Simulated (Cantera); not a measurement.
Standard-state values (1 bar) from the NASA 1993 polynomials, evaluated with Cantera. Values are per mole of reaction as written; species without (g) are pure solids or liquids, kept so even where they would boil at 1 bar. VN, VO: taken at fixed stoichiometry.

2 H2O(g) + NO(g) + VO = 2 H2O2(g) + VN, with ΔH° = 334.4 kJ and ΔS° = -121.3 J/K at 300 K.

Q: How far is the shortcut ΔG° ≈ ΔH°(300 K) − T·ΔS°(300 K) from the full temperature-dependent value at 1125, 1325, 1525, 1725, 1925 K?

A: 
```csv
T (K),shortcut (kJ),full (kJ),difference (kJ),difference in log10 K
1125,470.8,476.2,-5.4,0.25
1325,495.0,501.8,-6.8,0.27
1525,519.3,527.4,-8.2,0.28
1725,543.5,553.1,-9.6,0.29
1925,567.8,578.8,-11.0,0.30
```
The shortcut ignores the heat-capacity change of the reaction.
